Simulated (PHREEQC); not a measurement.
A solution holds 73 mmol/kgw H2SO4, 190 mmol/kgw CaCl2 and 0.14 mmol/kgw H4SiO4, at 25 °C. Closed to the air; pH follows from the charge balance.

Model: ion-association model, wateq4f.dat, run in PHREEQC.

Question: Give the saturation index SI = log(IAP/K) of SiO2(a) (SiO2), Gypsum (CaSO4:2H2O), Quartz (SiO2), before anything precipitates. Which could form?

Answer: SiO2(a) -1.07; Gypsum +0.58; Quartz +0.20. Supersaturated: Gypsum, Quartz. (pH 1.10.)
